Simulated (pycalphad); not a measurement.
Computed with pycalphad from the COST 507 light-alloy database (1999), at 1 atm. These are 1990s assessments: newer ones move some temperatures and phases. Kinetics are ignored, which matters at the lower temperatures.

Q: Which phases does Mn-20 at.% Si hold at 685 K, with what compositions and amounts?

A: MN9SI2 with 17.5 at.% Si and MN3SI with 25.0 at.% Si. The lever rule gives (20 − 17.5)/(25.0 − 17.5) = 0.33 of MN3SI and 0.67 of MN9SI2.

Q: Which phases does Mn-35 at.% Si hold at 654 K, with what compositions and amounts?

A: MN3SI with 25.0 at.% Si and MN5SI3 with 37.5 at.% Si. The lever rule gives (35 − 25.0)/(37.5 − 25.0) = 0.80 of MN5SI3 and 0.20 of MN3SI.

Q: Which phases does Mn-79 at.% Si hold at 500 K, with what compositions and amounts?

A: MN11SI19 with 63.3 at.% Si and DIAMOND_A4 with 100 at.% Si. The lever rule gives (79 − 63.3)/(100.0 − 63.3) = 0.43 of DIAMOND_A4 and 0.57 of MN11SI19.

Q: Which phases does Mn-33 at.% Si hold at 562 K, with what compositions and amounts?

A: MN3SI with 25.0 at.% Si and MN5SI3 with 37.5 at.% Si. The lever rule gives (33 − 25.0)/(37.5 − 25.0) = 0.64 of MN5SI3 and 0.36 of MN3SI.

Database names, with the compositions (at.%) that they take in these runs: MN5SI3: Mn 62 Si 37; MN11SI19: Si 63 Mn 37; MN3SI: Mn 75 Si 25; MN9SI2: Mn 82 Si 18. DIAMOND_A4 is diamond (Si).
